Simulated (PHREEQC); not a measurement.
0.019 g of hydrous ferric oxide (600 m²/g; 0.2 weak and 0.005 strong sites per Fe, Dzombak-Morel constants, diffuse double layer) in 1 kg of water with 0.05 mol/kgw of an inert sodium salt and 6.8e-08 mol/kgw NaH2PO4, 3.3e-05 mol/kgw PbCl2 and 2.1e-05 mol/kgw CuCl2, at 25 °C; the pH is set by adding NaOH or the inert anion's acid. Oxygen alone is held at its pressure in air (log pO2 = -0.68). The system is closed to CO2. No solid was allowed to form.

Base run: PHREEQC, ion-association model, wateq4f.dat. Each further column changes one thing. The table gives Pb sorbed (%).

| pH | base | no electrostatic term (-no_edl) | background salt from 0.05 to 0.005 mol/kgw | oxide from 0.019 to 0.095 g/kgw | 4.3e-05 mol/kgw MgCl2 added |
|---|---|---|---|---|---|
| 4 | 2.3 | 2.5 | [?] | 11.4 | 2.3 |
| 5 | 4.1 | [?] | 4.0 | 19.7 | 4.1 |
| 6 | 20.3 | 43.9 | [?] | 68.6 | 20.2 |
| 7 | 45.3 | 78.1 | 40.8 | [?] | 45.3 |
| 8 | 71.9 | 96.4 | 65.5 | 99.9 | 71.9 |
| 9 | 74.0 | [?] | 68.4 | 100.0 | 74.0 |
| 10 | 68.9 | [?] | [?] | 100.0 | 67.4 |

### Question
Fill in the missing entries.

### Answer

- 4, background salt from 0.05 to 0.005 mol/kgw: 2.4
- 5, no electrostatic term (-no_edl): 5.0
- 6, background salt from 0.05 to 0.005 mol/kgw: 17.2
- 7, oxide from 0.019 to 0.095 g/kgw: 98.3
- 9, no electrostatic term (-no_edl): 99.3
- 10, no electrostatic term (-no_edl): 94.7
- 10, background salt from 0.05 to 0.005 mol/kgw: 66.8

In at least one series the solution becomes supersaturated in solids that the run did not let form, among them Cu(OH)2, Clpyromorphite, Hxypyromorphite. H3PO4, which wateq4f.dat lacks, is added to it with the constant of phreeqc.dat. The database has no phosphate complexes of Pb, Cu. The database's constant for dissolved Cu(OH)2 is higher than later reviews accept.
